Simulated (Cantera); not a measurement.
Input (Python, Cantera) and output of one run.

```python
import numpy as np
import cantera as ct

gas_names = """
    O2 F2
""".split()
cond_names = """
    Cu(cr) CuF2(L) CuO(s) Cu2O(s)
""".split()


# ... load() reads the species with a 1 bar reference pressure and builds the phases ...
species = {s.name: s for s in load("nasa_gas.yaml", gas_names) + load("nasa_condensed.yaml", cond_names)}
T = 1125
g = {n: (s.thermo.h(T) - T * s.thermo.s(T)) / (ct.gas_constant * T * np.log(10)) for n, s in species.items()}
valid = cond_names  # the entries whose range holds T


def stable(la, lb):
    # potentials (over RT ln 10) of the two non-metals from log10 p(O2) and log10 p(F2) in bar
    mu = {}
    mu["O"] = (g["O2"] + la) / 2
    mu["F"] = (g["F2"] + lb) / 2
    cost = {}
    for n in valid:
        c = species[n].composition
        cost[n] = (g[n] - sum(c.get(e, 0) * m for e, m in mu.items())) / c["Cu"]
    return min(cost, key=cost.get)


results = []
for lb in [0, -2.9, -5.8, -8.8, -11.7, -14.6, -17.5, -20.4, -23.3, -26.2, -29.2, -32.1, -35]:
    row = [stable(la, lb) for la in [-40, -36.9, -33.8, -30.8, -27.7, -24.6, -21.5, -18.5, -15.4, -12.3, -9.2, -6.2, -3.1, 0]]
    results.append(row)
    print(f"{lb:6.1f}  " + " ".join(f"{valid.index(n):x}" for n in row))
print("key: " + ", ".join(f"{i:x} {n}" for i, n in enumerate(valid)))
```

It prints:

```
   0.0  1 1 1 1 1 1 1 1 1 1 1 1 1 1
  -2.9  1 1 1 1 1 1 1 1 1 1 1 1 1 1
  -5.8  1 1 1 1 1 1 1 1 1 1 1 1 1 1
  -8.8  1 1 1 1 1 1 1 1 1 1 1 1 1 1
 -11.7  1 1 1 1 1 1 1 1 1 1 1 1 1 1
 -14.6  1 1 1 1 1 1 1 1 1 1 1 1 1 1
 -17.5  0 0 0 0 0 0 0 0 0 0 0 3 3 2
 -20.4  0 0 0 0 0 0 0 0 0 0 0 3 3 2
 -23.3  0 0 0 0 0 0 0 0 0 0 0 3 3 2
 -26.2  0 0 0 0 0 0 0 0 0 0 0 3 3 2
 -29.2  0 0 0 0 0 0 0 0 0 0 0 3 3 2
 -32.1  0 0 0 0 0 0 0 0 0 0 0 3 3 2
 -35.0  0 0 0 0 0 0 0 0 0 0 0 3 3 2
key: 0 Cu(cr), 1 CuF2(L), 2 CuO(s), 3 Cu2O(s)
```

Source: NASA polynomial tables (part measured, part estimated), evaluated in Cantera.
